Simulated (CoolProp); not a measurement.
A single-stage vapour-compression cycle with the fluid: evaporating at 315.15 K (dew point), condensing at 376.15 K (bubble point), superheat 10 K, subcooling 8 K, compressor efficiency 0.75, no pressure losses. The same conditions are run with several fluids, on thermodynamics alone (safety and materials aside).

Model: reference Helmholtz-energy equation of state of each fluid (cyclohexane: Zhou 2014; cyclopentane: Gedanitz 2015; R142b: Lemmon 2006; n-pentane: Thol 2019; 1-butene: Lemmon 2005; n-hexane: Thol 2019), in CoolProp.

```tsv
fluid	cooling COP	pressure ratio	discharge temperature (K)	refrigerating effect (kJ/kg)	volumetric capacity (kJ/m³)
cyclohexane	3.29	…	384.5	286	241
cyclopentane	3.30	5.63	392.6	…	…
R142b	2.81	3.98	393.2	122	2830
n-pentane	3.03	5.13	376.1	236	815
1-butene	2.86	3.92	388.7	…	2470
n-hexane	3.09	…	376.2	241	…
```

Task: Fill in the missing entries.

Result: 
- cyclohexane, pressure ratio: 7.09
- cyclopentane, refrigerating effect (kJ/kg): 299
- cyclopentane, volumetric capacity (kJ/m³): 633
- 1-butene, refrigerating effect (kJ/kg): 221
- n-hexane, pressure ratio: 6.61
- n-hexane, volumetric capacity (kJ/m³): 316

The compression ends wet for: n-pentane; n-hexane.
